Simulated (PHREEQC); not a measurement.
Part of a PHREEQC output (ion-association model, phreeqc.dat) (species under 1e-09 mol/kgw left out):

```
Initial solution 1.

-----------------------------Solution composition------------------------------

	Elements           Molality       Moles

	Cd                5.800e-02   5.800e-02
	Cl                1.860e-02   1.860e-02
	Cu(2)             1.800e-03   1.800e-03
	N(5)              1.160e-01   1.160e-01

----------------------------Description of solution----------------------------

                                       pH  =   1.918      Charge balance
                                       pe  =   4.000
    Specific Conductance (µS/cm,  25°C)  = 14259
                        Density (g/cm³)  =   1.00867
                               Volume (L)  =   1.00578
                        Activity of water  =   0.997
                 Ionic strength (mol/kgw)  =   1.656e-01
                       Mass of water (kg)  =   1.000e+00
                 Total alkalinity (eq/kg)  =  -1.500e-02
                       Temperature (°C)  =  25.00
                  Electrical balance (eq)  =   3.543e-12
 Percent error, 100*(Cat-|An|)/(Cat+|An|)  =   0.00
                               Iterations  =   9
                                  Total H  = 1.110274e+02
                                  Total O  = 5.585422e+01

----------------------------Distribution of species----------------------------

                                               Log       Log       Log    mole V
   Species          Molality    Activity  Molality  Activity     Gamma  cm³/mol

   H+              1.500e-02   1.207e-02    -1.824    -1.918    -0.094      0.00
   H2O             5.551e+01   9.967e-01     1.744    -0.001     0.000     18.07
Cd            5.800e-02
   Cd+2            4.372e-02   1.419e-02    -1.359    -1.848    -0.489    -17.94
   CdCl+           1.033e-02   7.800e-03    -1.986    -2.108    -0.122      7.31
   CdNO3+          3.768e-03   2.844e-03    -2.424    -2.546    -0.122     17.87
   CdCl2           1.802e-04   1.872e-04    -3.744    -3.728     0.017     23.14
   CdCl3-          9.007e-07   6.798e-07    -6.045    -6.168    -0.122     69.67
Cl            1.860e-02
   CdCl+           1.033e-02   7.800e-03    -1.986    -2.108    -0.122      7.31
   Cl-             7.890e-03   5.756e-03    -2.103    -2.240    -0.137     18.42
   CdCl2           1.802e-04   1.872e-04    -3.744    -3.728     0.017     23.14
   CuCl+           1.309e-05   9.584e-06    -4.883    -5.018    -0.135      1.08
   CdCl3-          9.007e-07   6.798e-07    -6.045    -6.168    -0.122     69.67
   CuCl2           2.852e-08   2.963e-08    -7.545    -7.528     0.017     31.02
Cu(2)         1.800e-03
   Cu+2            1.787e-03   6.186e-04    -2.748    -3.209    -0.461    -25.81
   CuCl+           1.309e-05   9.584e-06    -4.883    -5.018    -0.135      1.08
   CuCl2           2.852e-08   2.963e-08    -7.545    -7.528     0.017     31.02
N(5)          1.160e-01
   NO3-            1.122e-01   7.979e-02    -0.950    -1.098    -0.148     29.86
   CdNO3+          3.768e-03   2.844e-03    -2.424    -2.546    -0.122     17.87

------------------------------Saturation indices-------------------------------

  Phase               SI** log IAP   log K(298 K,   1 atm)

  Cd(OH)2         -11.66      1.99   13.65  Cd(OH)2
  H2(g)           -11.89    -14.99   -3.10  H2
  H2O(g)           -1.50     -0.00    1.50  H2O
  O2(g)           -59.52    -62.41   -2.89  O2

**For a gas, SI = log10(fugacity). Fugacity = pressure * phi / 1 atm.
  For ideal gases, phi = 1.
```

Problem. What share of the N does its main species hold, and what mean charge does dissolved N carry?

Solution. NO3- holds 97 % of the N; over all its species the charge per N is -0.94.

Precipitation was switched off in this run. Rows of some solids may be left out of the saturation table. The pe isn't typed and stays at its default of 4, so the indices of metals, sulfur and redox gases mean little. The printed conductance leaves out ions that have no diffusion coefficient in the database.
